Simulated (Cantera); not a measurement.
## Gas-phase reforming

An isothermal, constant-pressure homogeneous reactor starts with CH4 : CO2 : H2 : N2 = 1 : 1.6 : 1.2 : 0.0064 (molar parts), at 1598 K and 255 Torr.

Computed with Cantera and GRI-Mech 3.0 (53 species, 325 reactions).

| t (s) | x CH4 | x CO2 | x H2 | x H | x OH | x C2H6 | x CH2O |
|---|---|---|---|---|---|---|---|
| 0.000400 | 0.262 | 0.420 | 0.315 | 1.29e-5 | 8.73e-8 | 1.79e-5 | 4.25e-7 |
| 0.00112 | 0.262 | 0.419 | 0.315 | 2.26e-5 | 1.54e-7 | 0.000115 | 2.90e-6 |
| 0.00312 | 0.259 | 0.416 | 0.314 | 2.87e-5 | 2.04e-7 | 0.000226 | 5.33e-6 |
| 0.00871 | 0.253 | 0.406 | 0.312 | 2.94e-5 | 2.36e-7 | 0.000232 | 5.43e-6 |
| 0.0243 | 0.234 | 0.379 | 0.308 | 2.99e-5 | 3.12e-7 | 0.000210 | 5.10e-6 |
| 0.0679 | 0.190 | 0.312 | 0.298 | 3.11e-5 | 5.11e-7 | 0.000161 | 4.32e-6 |
| 0.190 | 0.116 | 0.192 | 0.277 | 3.42e-5 | 9.55e-7 | 8.17e-5 | 2.92e-6 |
| 0.530 | 0.0466 | 0.0917 | 0.278 | 4.32e-5 | 1.45e-6 | 1.98e-5 | 1.31e-6 |
| 1.48 | 0.0234 | 0.0676 | 0.324 | 5.27e-5 | 1.34e-6 | 5.29e-6 | 5.39e-7 |
| 4.13 | 0.0166 | 0.0511 | 0.376 | 5.65e-5 | 9.57e-7 | 2.29e-6 | 2.34e-7 |
| 11.5 | 0.00999 | 0.0362 | 0.426 | 5.98e-5 | 6.42e-7 | 7.33e-7 | 9.57e-8 |
| 32.2 | 0.00430 | 0.0271 | 0.458 | 6.19e-5 | 4.70e-7 | 1.29e-7 | 4.79e-8 |
| 90.0 | 0.000887 | 0.0242 | 0.470 | 6.27e-5 | 4.18e-7 | 5.38e-9 | 3.26e-8 |
x: mole fraction; the columns are a selection and need not sum to one.

Equilibrium at this temperature and pressure: CH4 9.22e-8, CO2 0.0239, H2 0.472, H 6.31e-5, OH 4.14e-7, C2H6 <1e-12, CH2O 2.92e-8 (gas phase only).
